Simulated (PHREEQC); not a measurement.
# Metal-bearing waste water (model solution)

Dissolve 0.042 mol FeSO4, 0.44 mol ZnCl2, 0.0008 mol H2SO4 and 0.11 mol NaCl per kg of water at 6.3 °C. Closed to the air; pH follows from the charge balance.

Equilibrium calculation in PHREEQC: ion-association model, phreeqc.dat.

**Question.** Give the saturation index SI = log(IAP/K) of Halite (NaCl), Melanterite (FeSO4:7H2O), before anything precipitates. Which could form?

**Answer.** Halite -2.93; Melanterite -2.37. All of them are undersaturated. (pH 2.99.)

The ionic strength is past about 0.7 mol/kgw, beyond the range of this activity model, so the values are rough. Constants without temperature data keep their 25 °C values here.

A positive SI says that a solid can form, not how fast.
